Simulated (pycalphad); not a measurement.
CALPHAD calculation (pycalphad, COST 507 light-alloy database (1999)), 1 atm. No gas phase is included, though pure Mn would boil below 2350 K. The database dates from 1999; later assessments differ in places, in temperatures and in the compounds included. Kinetics are ignored, which matters at the lower temperatures.

Question: How does the equilibrium phase assembly of Si-26.36Mn (wt.%) change on cooling from 2350 K to 500 K?

Answer: 
| T (K) | phases above | phases below |
|---|---|---|
| 1599.4 | liquid | diamond (Si) + liquid |
| 1417.1 | diamond (Si) + liquid | diamond (Si) + MN11SI19 |
Changes were sought between steps of 50 K, so a narrower field can be missed.

Database names, with the compositions (at.%) that they take in these runs: MN11SI19: Si 63 Mn 37.
